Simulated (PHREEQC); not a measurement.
Hard or scaling water (model solution)

Consider water at 85 °C with 0.1 mol/kgw SrCl2, 0.00072 mol/kgw Na2SO4 and 0.013 mol/kgw NaCl. Closed to the air; pH follows from the charge balance.

All values are PHREEQC results (ion-association model, phreeqc.dat), not measurements.

Q: Give the saturation index SI = log(IAP/K) of Celestite (SrSO4), Halite (NaCl), before anything precipitates. Which could form?

A: Celestite +1.18; Halite -4.47. Supersaturated: Celestite.

Away from 25 °C the constants follow the database's enthalpies or fits; those with neither stay at their 25 °C values.
